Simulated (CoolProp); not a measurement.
Acetone at 332.89 K and 2.94 MPa is throttled through a valve to 1.39 MPa with no heat exchange. Each further row changes one setting.

Model: reference Helmholtz-energy equation of state, Lemmon 2006, in CoolProp. It is a short technical equation, of lower accuracy than the large ones.

```tsv
case	temperature change (K)	final density (kg/m³)
as stated	+0.4	746
outlet pressure 0.417 MPa	+0.7	(withheld)
outlet pressure 1.81 MPa	(withheld)	(withheld)
```

Problem. Fill in the missing entries.

Solution. 
- outlet pressure 0.417 MPa, final density (kg/m³): 744
- outlet pressure 1.81 MPa, temperature change (K): +0.3
- outlet pressure 1.81 MPa, final density (kg/m³): 747
